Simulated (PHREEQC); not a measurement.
Nickel, zinc or cadmium bath (model solution)

Dissolve 0.0031 mol/kgw NiCl2 and 0.016 mol/kgw NaCl at 25 °C. Closed to the air; pH follows from the charge balance.

The numbers come from PHREEQC with the ion-association model, wateq4f.dat.

Q: Give the saturation index SI = log(IAP/K) of Halite (NaCl), Ni(OH)2 (Ni(OH)2), before anything precipitates. Which could form?

A: Halite -5.17; Ni(OH)2 -0.97. All of them are undersaturated. (pH 6.31.)
